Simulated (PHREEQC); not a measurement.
0.18 g of hydrous ferric oxide (600 m²/g; 0.2 weak and 0.005 strong sites per Fe, Dzombak-Morel constants, diffuse double layer) in 1 kg of water with 0.005 mol/kgw of an inert sodium salt and 4.3e-07 mol CdCl2, at 25 °C; the pH is set by adding NaOH or the inert anion's acid. O2 is buffered at 0.21 atm. The system is closed to CO2. Nothing may precipitate in this run.

The series has 17 steps of pH, from 4 to 12.

Computed with PHREEQC (ion-association model, wateq4f.dat).

Near which pH is half of the Cd sorbed, and on which side is more sorbed?

Near pH 6.4, with more sorbed at higher pH.

Species that the database lacks are ignored.
